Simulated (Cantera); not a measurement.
A Cantera script and what it prints.

```python
import numpy as np
import cantera as ct

gas_names = """
    O2 N2
""".split()
cond_names = """
    Cr(cr) CrN(s) Cr2N(s) Cr2O3(s)
""".split()


def load(file, names, dense=False):
    # The tables refer to 1 bar. Condensed volumes are neglected.
    table = {s.name: s for s in ct.Species.list_from_file(file)}
    out = []
    for n in names:
        d = dict(table[n].input_data)
        d["thermo"] = dict(d["thermo"], **{"reference-pressure": 1e5})
        if dense:
            d["equation-of-state"] = {"model": "constant-volume", "density": "1e6 g/cm^3"}
        out.append(ct.Species.from_dict(d))
    return out


species = {s.name: s for s in load("nasa_gas.yaml", gas_names) + load("nasa_condensed.yaml", cond_names)}
T = 1850
g = {n: (s.thermo.h(T) - T * s.thermo.s(T)) / (ct.gas_constant * T * np.log(10)) for n, s in species.items()}
valid = cond_names  # the entries whose range holds T


def stable(la, lb):
    # potentials (over RT ln 10) of the two non-metals from log10 p(O2) and log10 p(N2) in bar
    mu = {}
    mu["O"] = (g["O2"] + la) / 2
    mu["N"] = (g["N2"] + lb) / 2
    cost = {}
    for n in valid:
        c = species[n].composition
        cost[n] = (g[n] - sum(c.get(e, 0) * m for e, m in mu.items())) / c["Cr"]
    return min(cost, key=cost.get)


results = []
for lb in [1, 0.1, -0.8, -1.8, -2.7, -3.6, -4.5, -5.5, -6.4, -7.3, -8.2, -9.2, -10.1, -11]:
    row = [stable(la, lb) for la in [-23, -21.8, -20.6, -19.4, -18.2, -16.9, -15.7, -14.5, -13.3, -12.1, -10.9, -9.7, -8.5, -7.3, -6.1, -4.8, -3.6, -2.4, -1.2, 0]]
    results.append(row)
    print(f"{lb:6.1f}  " + " ".join(f"{valid.index(n):x}" for n in row))
print("key: " + ", ".join(f"{i:x} {n}" for i, n in enumerate(valid)))
```

Result:

```
   1.0  2 2 2 2 2 2 2 2 2 2 3 3 3 3 3 3 3 3 3 3
   0.1  0 0 0 0 0 0 0 0 0 3 3 3 3 3 3 3 3 3 3 3
  -0.8  0 0 0 0 0 0 0 0 0 3 3 3 3 3 3 3 3 3 3 3
  -1.8  0 0 0 0 0 0 0 0 0 3 3 3 3 3 3 3 3 3 3 3
  -2.7  0 0 0 0 0 0 0 0 0 3 3 3 3 3 3 3 3 3 3 3
  -3.6  0 0 0 0 0 0 0 0 0 3 3 3 3 3 3 3 3 3 3 3
  -4.5  0 0 0 0 0 0 0 0 0 3 3 3 3 3 3 3 3 3 3 3
  -5.5  0 0 0 0 0 0 0 0 0 3 3 3 3 3 3 3 3 3 3 3
  -6.4  0 0 0 0 0 0 0 0 0 3 3 3 3 3 3 3 3 3 3 3
  -7.3  0 0 0 0 0 0 0 0 0 3 3 3 3 3 3 3 3 3 3 3
  -8.2  0 0 0 0 0 0 0 0 0 3 3 3 3 3 3 3 3 3 3 3
  -9.2  0 0 0 0 0 0 0 0 0 3 3 3 3 3 3 3 3 3 3 3
 -10.1  0 0 0 0 0 0 0 0 0 3 3 3 3 3 3 3 3 3 3 3
 -11.0  0 0 0 0 0 0 0 0 0 3 3 3 3 3 3 3 3 3 3 3
key: 0 Cr(cr), 1 CrN(s), 2 Cr2N(s), 3 Cr2O3(s)
```

Standard-state values (1 bar) from the NASA 1993 polynomials, evaluated with Cantera.
